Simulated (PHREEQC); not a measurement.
Copper plating or etch bath (model solution)

Solution (20 °C): 29 mmol/kgw CuSO4 and 3.4 mmol/kgw NaCl. Closed to the air; pH follows from the charge balance.

The numbers come from PHREEQC with the ion-association model, wateq4f.dat.

Question: Give the saturation index SI = log(IAP/K) of Cu(OH)2 (Cu(OH)2), Atacamite (Cu2(OH)3Cl), Mirabilite (Na2SO4:10H2O), before anything precipitates. Which could form?

Answer: Cu(OH)2 -1.40; Atacamite -0.06; Mirabilite -5.95. All of them are undersaturated. (pH 4.77.)
